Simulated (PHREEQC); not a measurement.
PHREEQC input (ion-association model, phreeqc.dat):

```
SOLUTION 1
  temp 25
  units mmol/kgw
  pH 7 charge
  F 18
  Si 1.9
END
```

Output:

```
Initial solution 1.

-----------------------------Solution composition------------------------------

	Elements           Molality       Moles

	F                 1.800e-02   1.800e-02
	Si                1.900e-03   1.900e-03

----------------------------Description of solution----------------------------

                                       pH  =   2.357      Charge balance
                                       pe  =   4.000
    Specific Conductance (µS/cm,  25°C)  = 1612
                        Density (g/cm³)  =   0.99730
                               Volume (L)  =   1.00312
                        Activity of water  =   1.000
                 Ionic strength (mol/kgw)  =   6.641e-03
                       Mass of water (kg)  =   1.000e+00
                 Total alkalinity (eq/kg)  =  -1.800e-02
                       Temperature (°C)  =  25.00
                  Electrical balance (eq)  =  -6.964e-12
 Percent error, 100*(Cat-|An|)/(Cat+|An|)  =  -0.00
                               Iterations  =   8
                                  Total H  = 1.110229e+02
                                  Total O  = 5.550624e+01

----------------------------Distribution of species----------------------------

                                               Log       Log       Log    mole V
   Species          Molality    Activity  Molality  Activity     Gamma  cm³/mol

   H+              4.747e-03   4.394e-03    -2.324    -2.357    -0.033      0.00
   OH-             2.513e-12   2.303e-12   -11.600   -11.638    -0.038     -4.05
   H2O             5.551e+01   9.998e-01     1.744    -0.000     0.000     18.07
F             1.800e-02
   HF              5.657e-03   5.665e-03    -2.247    -2.247     0.001     12.50
   SiF6-2          1.894e-03   1.351e-03    -2.723    -2.869    -0.147     42.76
   F-              9.382e-04   8.596e-04    -3.028    -3.066    -0.038     -1.27
   HF2-            2.037e-05   1.869e-05    -4.691    -4.728    -0.037     22.11
H(0)          2.730e-16
   H2              1.365e-16   1.367e-16   -15.865   -15.864     0.001     28.61
O(0)          0.000e+00
   O2              0.000e+00   0.000e+00   -60.652   -60.652     0.001     30.40
Si            1.900e-03
   SiF6-2          1.894e-03   1.351e-03    -2.723    -2.869    -0.147     42.76
   H4SiO4          5.920e-06   5.929e-06    -5.228    -5.227     0.001     52.08
   H3SiO4-         2.169e-13   1.989e-13   -12.664   -12.701    -0.038     28.02
   H2SiO4-2        4.302e-24   3.079e-24   -23.366   -23.512    -0.145     (0)

------------------------------Saturation indices-------------------------------

  Phase               SI** log IAP   log K(298 K,   1 atm)

  Chalcedony       -1.68     -5.23   -3.55  SiO2
  H2(g)           -12.76    -15.86   -3.10  H2
  H2O(g)           -1.50     -0.00    1.50  H2O
  O2(g)           -57.76    -60.65   -2.89  O2
  Quartz           -1.25     -5.23   -3.98  SiO2
  SiO2(a)          -2.52     -5.23   -2.71  SiO2

**For a gas, SI = log10(fugacity). Fugacity = pressure * phi / 1 atm.
  For ideal gases, phi = 1.
```

This is a speciation only: nothing precipitates in the calculation. SiF6-2 is the database's only silicon fluoride. Rows of some solids may be left out of the saturation table. The pe isn't typed and stays at its default of 4, so the indices of metals, sulfur and redox gases mean little. The printed conductance leaves out ions that have no diffusion coefficient in the database.
